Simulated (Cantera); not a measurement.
**Adiabatic ignition**

An adiabatic, constant-pressure homogeneous reactor starts with 5.13 % C₂H₄, 12.8 % O₂, 82.1 % N₂, equivalence ratio 1.2, at 1448 K and 760 Torr.

Detailed kinetics in Cantera: GRI-Mech 3.0 (53 species, 325 reactions). GRI-Mech 3.0 was tuned for natural gas; its chemistry of ethylene as a main component is partial and can be far from experiment.

```
t (s)     T (K)  x C₂H₄     x O₂     x H₂O      x CO      x NO
--------  -----  ------  -------  --------  --------  --------
1.00e-6    1448  0.0513    0.128  2.63e-11  1.70e-10    <1e-12
3.74e-6    1448  0.0513    0.128   1.03e-9   3.08e-9    <1e-12
1.40e-5    1448  0.0513    0.128   9.28e-8   2.22e-7    <1e-12
5.23e-5    1794  0.0136   0.0797    0.0306    0.0399   3.39e-7
0.000196   2373  <1e-12   0.0112    0.0663    0.0582  0.000153
0.000731   2553  <1e-12  0.00668    0.0762    0.0529  0.000662
0.00273    2619  <1e-12  0.00433    0.0801    0.0502   0.00200
0.0102     2615  <1e-12  0.00393    0.0801    0.0505   0.00359
0.0382     2614  <1e-12  0.00389    0.0801    0.0506   0.00380
0.143      2614  <1e-12  0.00389    0.0801    0.0506   0.00380
0.535      2614  <1e-12  0.00389    0.0801    0.0506   0.00380
2.00       2614  <1e-12  0.00389    0.0801    0.0506   0.00380
```
x: mole fraction; the columns are a selection and need not sum to one.

```yaml
time_of_steepest_temperature_rise: 57.3 µs
temperature at 2.00 s: 2614 K
equilibrium_temperature: 2614 K
x(C₂H₄) at 2.00 s: <1e-12 (gas-phase equilibrium <1e-12)
x(O₂) at 2.00 s: 0.00389 (gas-phase equilibrium 0.00389)
x(H₂O) at 2.00 s: 0.0801 (gas-phase equilibrium 0.0801)
```
